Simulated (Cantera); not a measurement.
Input: 1 mol CH4, 0.21 mol CO2, 0.45 mol N2, 25 mol H2, equilibrated at 375 Torr.

Equilibrium computed with Cantera from the NASA thermochemical tables; the gas is ideal and each condensed phase is pure. Candidate condensed phases: C, C6H6, C7H8, C8H18, H2O; 136 gas species. Kinetics and transport are ignored. All values below are at 2048 K.

Base state: H2 0.963, CO 0.0150, N2 0.0150, H 0.00311, HCN 0.00213, C2H2 (acetylene) 0.00101, CH4 0.000174, HNC 0.000132 (mole fractions); condensed: C(graphite).

What changes in the equilibrium state with this change: CO2 from 0.21 to 2 mol?


```csv
species,before,after
H2,0.963,0.852
CO,0.0150,0.0976
H2O,7.05e-7,0.0320
N2,0.0150,0.0148
C2H2 (acetylene),0.00101,<1e-9
CO2,2.32e-9,0.000771
OH,<1e-9,1.20e-5
"C(graphite), mol",0.665,0
```

What changes in the equilibrium state with this change: N2 from 0.45 to 6.3 mol?


```json
[
 {"species": "H2", "before": "0.963", "after": "0.794"},
 {"species": "N2", "before": "0.0150", "after": "0.183"},
 {"species": "CO", "before": "0.0150", "after": "0.0124"},
 {"species": "HCN", "before": "0.00213", "after": "0.00676"},
 {"species": "HNC", "before": "0.000132", "after": "0.000418"},
 {"species": "CH4", "before": "0.000174", "after": "0.000118"},
 {"species": "C(graphite), mol", "before": "0.665", "after": "0.487"}
]
```
